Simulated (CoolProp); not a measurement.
CF3OCH3 (HFE-143m) at several states: Z from the reference equation and from simpler models built on Tc = 104.8 °C, pc = 3.645 MPa, ω = 0.289; each cubic takes its own stable root.

Computed with CoolProp (reference Helmholtz-energy equation of state, Akasaka 2012).

```csv
T (°C),p (MPa),phase,reference,van der Waals,Redlich-Kwong,Soave-Redlich-Kwong,Peng-Robinson
99.55,0.0186,gas,0.9980,0.9984,0.9982,0.9982,0.9980
83.15,7.2,liquid,…,…,…,0.3191,…
20.75,5.07,liquid,0.1839,0.3179,…,…,0.1929
69.05,7.2,liquid,0.2573,0.4214,0.3196,0.3100,0.2756
9.95,0.18,gas,0.9458,…,0.9610,0.9566,…
```

Question: Some entries are withheld; supply them.

Answer: 
- 83.15, reference: 0.2620
- 83.15, van der Waals: 0.4207
- 83.15, Redlich-Kwong: 0.3265
- 83.15, Peng-Robinson: 0.2845
- 20.75, Redlich-Kwong: 0.2272
- 20.75, Soave-Redlich-Kwong: 0.2180
- 9.95, van der Waals: 0.9703
- 9.95, Peng-Robinson: 0.9543
